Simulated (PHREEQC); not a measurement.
Part of a PHREEQC output (ion-association model, phreeqc.dat) (species under 1e-09 mol/kgw left out):

```
Initial solution 1.

-----------------------------Solution composition------------------------------

	Elements           Molality       Moles

	Cl                5.800e-04   5.800e-04
	Cu(2)             2.900e-04   2.900e-04
	N(5)              3.200e-02   3.200e-02
	S(6)              2.600e-04   2.600e-04
	Zn                2.600e-04   2.600e-04

----------------------------Description of solution----------------------------

                                       pH  =   1.555      Charge balance
                                       pe  =   4.000
    Specific Conductance (µS/cm,   2°C)  = 6511
                        Density (g/cm³)  =   1.00120
                               Volume (L)  =   1.00089
                        Activity of water  =   0.999
                 Ionic strength (mol/kgw)  =   3.363e-02
                       Mass of water (kg)  =   1.000e+00
                 Total alkalinity (eq/kg)  =  -3.200e-02
                       Temperature (°C)  =   2.40
                  Electrical balance (eq)  =   1.305e-17
 Percent error, 100*(Cat-|An|)/(Cat+|An|)  =   0.00
                               Iterations  =  11
                                  Total H  = 1.110444e+02
                                  Total O  = 5.560326e+01

----------------------------Distribution of species----------------------------

                                               Log       Log       Log    mole V
   Species          Molality    Activity  Molality  Activity     Gamma  cm³/mol

   H+              3.187e-02   2.783e-02    -1.497    -1.555    -0.059      0.00
   H2O             5.551e+01   9.989e-01     1.744    -0.000     0.000     18.02
Cl            5.800e-04
   Cl-             5.799e-04   4.894e-04    -3.237    -3.310    -0.074     16.83
   CuCl+           7.348e-08   6.212e-08    -7.134    -7.207    -0.073      9.36
   ZnCl+           7.210e-08   6.096e-08    -7.142    -7.215    -0.073    -46.66
Cu(2)         2.900e-04
   Cu+2            2.882e-04   1.562e-04    -3.540    -3.806    -0.266    -26.32
   CuSO4           1.735e-06   1.748e-06    -5.761    -5.757     0.003      8.95
   CuCl+           7.348e-08   6.212e-08    -7.134    -7.207    -0.073      9.36
N(5)          3.200e-02
   NO3-            3.200e-02   2.683e-02    -1.495    -1.571    -0.077     26.38
S(6)          2.600e-04
   HSO4-           1.330e-04   1.128e-04    -3.876    -3.948    -0.071     37.89
   SO4-2           1.236e-04   6.491e-05    -3.908    -4.188    -0.280      9.84
   CuSO4           1.735e-06   1.748e-06    -5.761    -5.757     0.003      8.95
   ZnSO4           1.702e-06   1.715e-06    -5.769    -5.766     0.003     27.04
   Zn(SO4)2-2      2.107e-09   1.092e-09    -8.676    -8.962    -0.285    -40.25
Zn            2.600e-04
   Zn+2            2.582e-04   1.361e-04    -3.588    -3.866    -0.278    -23.12
   ZnSO4           1.702e-06   1.715e-06    -5.769    -5.766     0.003     27.04
   ZnCl+           7.210e-08   6.096e-08    -7.142    -7.215    -0.073    -46.66
   Zn(SO4)2-2      2.107e-09   1.092e-09    -8.676    -8.962    -0.285    -40.25

------------------------------Saturation indices-------------------------------

  Phase               SI** log IAP   log K(275 K,   1 atm)

  H2(g)           -11.13    -14.16   -3.02  H2
  H2O(g)           -2.14     -0.00    2.14  H2O
  O2(g)           -69.28    -71.96   -2.69  O2
  Zn(OH)2(e)      -12.26     -0.76   11.50  Zn(OH)2

**For a gas, SI = log10(fugacity). Fugacity = pressure * phi / 1 atm.
  For ideal gases, phi = 1.
```

Q: What share of the S does its main species hold, and what mean charge does dissolved S carry?

A: HSO4- holds 51 % of the S; over all its species the charge per S is -1.46.

No solid was allowed to form. Constants without temperature data keep their 25 °C values here. Rows of some solids may be left out of the saturation table. The pe isn't typed and stays at its default of 4, so the indices of metals, sulfur and redox gases mean little. Solids whose constants lack an enthalpy keep their 25 °C log K in the table.
